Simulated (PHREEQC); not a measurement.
Geothermal or formation water (model solution)

Model water analysis in mmol/kgw, 75 °C, pH 6.57, pe 12.8:

```
constituent                mmol/kgw
-------------------------  --------
Na                              158
K                              37.9
Ca                             16.4
Mg                               12
Cl                              211
S(6)                           23.7
Alkalinity (meq/kgw)          0.214
O(0) (counted as O atoms)      0.52
Si                             0.09
Br                            0.507
```

Cl is adjusted to close the charge balance.
Valence states are taken as typed.

Equilibrium calculation in PHREEQC: ion-association model, phreeqc.dat.

Question: Give the saturation index SI = log(IAP/K) of Halite (NaCl), Gypsum (CaSO4:2H2O), Quartz (SiO2), Chalcedony (SiO2), before anything precipitates. Which could form?

Answer: Halite -3.43; Gypsum -0.26; Quartz -0.66; Chalcedony -0.96. All of them are undersaturated. (pH 6.57.)

Away from 25 °C the constants follow the database's enthalpies or fits; those with neither stay at their 25 °C values.
